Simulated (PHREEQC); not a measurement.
PHREEQC input (ion-association model, wateq4f.dat):

```
SOLUTION 1
  temp 25
  units mol/kgw
  pH 7 charge
  B 0.07575
  F 0.303
  Na 0.00245
  S(-2) 0.00085
  N(-3) 0.075
END
```

Output (species under 1e-12 mol/kgw left out):

```
Initial solution 1.

-----------------------------Solution composition------------------------------

	Elements           Molality       Moles

	B                 7.575e-02   7.575e-02
	F                 3.030e-01   3.030e-01
	N(-3)             7.500e-02   7.500e-02
	Na                2.450e-03   2.450e-03
	S(-2)             8.500e-04   8.500e-04

----------------------------Description of solution----------------------------

                                       pH  =   2.907      Charge balance
                                       pe  =   4.000
                        Activity of water  =   0.997
                 Ionic strength (mol/kgw)  =   7.893e-02
                       Mass of water (kg)  =   1.000e+00
                 Total alkalinity (eq/kg)  =  -2.256e-01
                       Temperature (°C)  =  25.00
                  Electrical balance (eq)  =  -8.643e-13
 Percent error, 100*(Cat-|An|)/(Cat+|An|)  =  -0.00
                               Iterations  =  10
                                  Total H  = 1.113315e+02
                                  Total O  = 5.551574e+01

----------------------------Distribution of species----------------------------

                                               Log       Log       Log    mole V
   Species          Molality    Activity  Molality  Activity     Gamma  cm³/mol

   H+              1.482e-03   1.238e-03    -2.829    -2.907    -0.078      0.00
   OH-             1.035e-11   8.066e-12   -10.985   -11.093    -0.108     (0)
   H2O             5.551e+01   9.972e-01     1.744    -0.001     0.000     18.07
B             7.575e-02
   BF4-            6.951e-02   5.316e-02    -1.158    -1.274    -0.116     (0)
   BF3OH-          4.142e-03   3.168e-03    -2.383    -2.499    -0.116     (0)
   H3BO3           1.181e-03   1.203e-03    -2.928    -2.920     0.008     (0)
   BF2(OH)2-       9.171e-04   7.014e-04    -3.038    -3.154    -0.116     (0)
   BF(OH)3-        2.078e-06   1.589e-06    -5.682    -5.799    -0.116     (0)
   H2BO3-          7.312e-10   5.592e-10    -9.136    -9.252    -0.116     (0)
F             3.030e-01
   BF4-            6.951e-02   5.316e-02    -1.158    -1.274    -0.116     (0)
   HF              6.049e-03   6.160e-03    -2.218    -2.210     0.008     (0)
   F-              4.259e-03   3.319e-03    -2.371    -2.479    -0.108     (0)
   BF3OH-          4.142e-03   3.168e-03    -2.383    -2.499    -0.116     (0)
   BF2(OH)2-       9.171e-04   7.014e-04    -3.038    -3.154    -0.116     (0)
   HF2-            1.007e-04   7.844e-05    -3.997    -4.105    -0.108     (0)
   H2F2            9.711e-05   9.889e-05    -4.013    -4.005     0.008     (0)
   NaF             3.655e-06   3.722e-06    -5.437    -5.429     0.008     (0)
   BF(OH)3-        2.078e-06   1.589e-06    -5.682    -5.799    -0.116     (0)
N(-3)         7.500e-02
   NH4+            7.500e-02   5.960e-02    -1.125    -1.225    -0.100     (0)
   NH3             2.744e-08   2.744e-08    -7.562    -7.562     0.000     (0)
Na            2.450e-03
   Na+             2.446e-03   1.949e-03    -2.611    -2.710    -0.099     (0)
   NaF             3.655e-06   3.722e-06    -5.437    -5.429     0.008     (0)
S(-2)         8.500e-04
   H2S             8.499e-04   8.655e-04    -3.071    -3.063     0.008     (0)
   HS-             1.026e-07   7.998e-08    -6.989    -7.097    -0.108     (0)

------------------------------Saturation indices-------------------------------

  Phase               SI** log IAP   log K(298 K,   1 atm)

  H2(g)           -13.81    -16.96   -3.15  H2
  H2O(g)           -1.51     -0.00    1.51  H2O
  H2S(g)           -2.07     -3.06   -1.00  H2S
  NH3(g)           -9.33     -7.56    1.77  NH3
  O2(g)           -55.56    -58.45   -2.89  O2
  Sulfur            5.92     -9.11  -15.03  S

**For a gas, SI = log10(fugacity). Fugacity = pressure * phi / 1 atm.
  For ideal gases, phi = 1.
```

Precipitation was switched off in this run. Real BF4- forms and hydrolyses slowly; the run takes it at equilibrium. The polysulfide entries of wateq4f.dat were taken out for this run. Rows of some solids may be left out of the saturation table. The pe isn't typed and stays at its default of 4, so the indices of metals, sulfur and redox gases mean little.
